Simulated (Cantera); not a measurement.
## Equilibrium for silicates and aluminates: Al2O3 + MgO + N2

Input: 1 mol Al2O3, a varied amount of MgO, 3 mol N2, held at 19.0 Pa.

Cantera equilibrium calculation (NASA polynomials, part measured and part estimated; ideal gas, pure solids and liquids). Candidate condensed phases: Al, AlN, Al2O3, Mg, MgAl2O4, MgO; 20 gas species. Mutual solubility and eutectic melting of coexisting phases are not modelled. Condensed phases not in the tables: alloys, solid solutions and most ternary compounds. Rates play no part.

Stable condensed phases:

```
T in K \ n(MgO) in mol
         0.19 0.32 0.45 0.58 0.71 0.84 0.97  1.1  1.2
   2475     A    A    A    A    A    A    A    A    A
   2375     A    A    A    A    A    A    A    A    A
   2275     A    A    A    B    B    B    B    B    B
   2175     B    B    B    B    B    B    B    B    C
   2075     B    B    B    B    B    B    B    C    D
   1975     B    B    B    B    B    B    B    D    D
   1875     B    B    B    B    B    B    B    D    D
   1775     B    B    B    B    B    B    B    D    D
   1675     B    B    B    B    B    B    B    D    D
   1575     B    B    B    B    B    B    B    D    D
   1475     B    B    B    B    B    B    B    D    D
   1375     B    B    B    B    B    B    B    D    D
   1275     B    B    B    B    B    B    B    D    D
```

A: Al2O3; B: Al2O3 + MgAl2O4; C: MgAl2O4; D: MgAl2O4 + MgO.
